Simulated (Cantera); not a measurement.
Input (Python, Cantera) and output of one run.

```python
import numpy as np
import cantera as ct

gas_names = """
    H H2 N NH NH2 NH3 N2 N2H2 N2H4 Ti
""".split()
cond_names = """
    Ti(a) Ti(b) Ti(L) TiN(s) TiN(L)
""".split()


def load(file, names, dense=False):
    # The tables refer to 1 bar. Condensed volumes are neglected.
    table = {s.name: s for s in ct.Species.list_from_file(file)}
    out = []
    for n in names:
        d = dict(table[n].input_data)
        d["thermo"] = dict(d["thermo"], **{"reference-pressure": 1e5})
        if dense:
            d["equation-of-state"] = {"model": "constant-volume", "density": "1e6 g/cm^3"}
        out.append(ct.Species.from_dict(d))
    return out


gas = ct.Solution(thermo="ideal-gas", species=load("nasa_gas.yaml", gas_names))
cond = {s.name: ct.Solution(thermo="fixed-stoichiometry", species=[s], name=s.name)
        for s in load("nasa_condensed.yaml", cond_names, dense=True)}
atoms = {
    'Ti': {'Ti': 1},
    'NH3': {'N': 1, 'H': 3},
    'N2': {'N': 2},
}
top_T = {}  # K; cautious upper limits of use, not melting points


def equilibrate(T, P, feed):
    n = {}
    for name, mol in feed.items():
        for a, k in atoms[name].items():
            n[a] = n.get(a, 0.0) + k * mol
    gas.TPX = T, P, n
    mass = sum(n.values()) * gas.mean_molecular_weight
    gas.equilibrate("TP")
    valid = [c for c in cond.values() if c.min_temp <= T <= top_T.get(c.name, c.max_temp)]
    mix = ct.Mixture([(gas, mass / gas.mean_molecular_weight)] + [(c, 0.0) for c in valid])
    mix.T, mix.P = T, P
    mix.equilibrate("TP", solver="vcs", rtol=1e-11, max_steps=5000)
    return mix


results = []
feed = {'Ti': 1, 'NH3': 25, 'N2': 150}  # mol
for P in [10, 46, 220, 1000, 4600, 22000, 100000]:
    for T in [1350, 1425, 1500, 1575, 1650, 1725, 1800, 1875, 1950, 2025, 2100, 2175]:
        mix = equilibrate(T, P, feed)
        results.append((T, P, feed, dict(zip(mix.species_names, mix.species_moles))))

for T, P, feed, n in results:
    print(f"{T:7g} {P:10.4g}  " + (" + ".join(c for c in cond_names if n.get(c, 0) > 1e-12) or "gas only"))
```

Result:

```
   1350         10  TiN(s)
   1425         10  TiN(s)
   1500         10  TiN(s)
   1575         10  TiN(s)
   1650         10  TiN(s)
   1725         10  TiN(s)
   1800         10  TiN(s)
   1875         10  TiN(s)
   1950         10  TiN(s)
   2025         10  TiN(s)
   2100         10  gas only
   2175         10  gas only
   1350         46  TiN(s)
   1425         46  TiN(s)
   1500         46  TiN(s)
   1575         46  TiN(s)
   1650         46  TiN(s)
   1725         46  TiN(s)
   1800         46  TiN(s)
   1875         46  TiN(s)
   1950         46  TiN(s)
   2025         46  TiN(s)
   2100         46  TiN(s)
   2175         46  gas only
   1350        220  TiN(s)
   1425        220  TiN(s)
   1500        220  TiN(s)
   1575        220  TiN(s)
   1650        220  TiN(s)
   1725        220  TiN(s)
   1800        220  TiN(s)
   1875        220  TiN(s)
   1950        220  TiN(s)
   2025        220  TiN(s)
   2100        220  TiN(s)
   2175        220  TiN(s)
   1350       1000  TiN(s)
   1425       1000  TiN(s)
   1500       1000  TiN(s)
   1575       1000  TiN(s)
   1650       1000  TiN(s)
   1725       1000  TiN(s)
   1800       1000  TiN(s)
   1875       1000  TiN(s)
   1950       1000  TiN(s)
   2025       1000  TiN(s)
   2100       1000  TiN(s)
   2175       1000  TiN(s)
   1350       4600  TiN(s)
   1425       4600  TiN(s)
   1500       4600  TiN(s)
   1575       4600  TiN(s)
   1650       4600  TiN(s)
   1725       4600  TiN(s)
   1800       4600  TiN(s)
   1875       4600  TiN(s)
   1950       4600  TiN(s)
   2025       4600  TiN(s)
   2100       4600  TiN(s)
   2175       4600  TiN(s)
   1350    2.2e+04  TiN(s)
   1425    2.2e+04  TiN(s)
   1500    2.2e+04  TiN(s)
   1575    2.2e+04  TiN(s)
   1650    2.2e+04  TiN(s)
   1725    2.2e+04  TiN(s)
   1800    2.2e+04  TiN(s)
   1875    2.2e+04  TiN(s)
   1950    2.2e+04  TiN(s)
   2025    2.2e+04  TiN(s)
   2100    2.2e+04  TiN(s)
   2175    2.2e+04  TiN(s)
   1350      1e+05  TiN(s)
   1425      1e+05  TiN(s)
   1500      1e+05  TiN(s)
   1575      1e+05  TiN(s)
   1650      1e+05  TiN(s)
   1725      1e+05  TiN(s)
   1800      1e+05  TiN(s)
   1875      1e+05  TiN(s)
   1950      1e+05  TiN(s)
   2025      1e+05  TiN(s)
   2100      1e+05  TiN(s)
   2175      1e+05  TiN(s)
```

Cantera equilibrium calculation (NASA polynomials, part measured and part estimated; ideal gas, pure solids and liquids). TiN: taken at fixed stoichiometry.
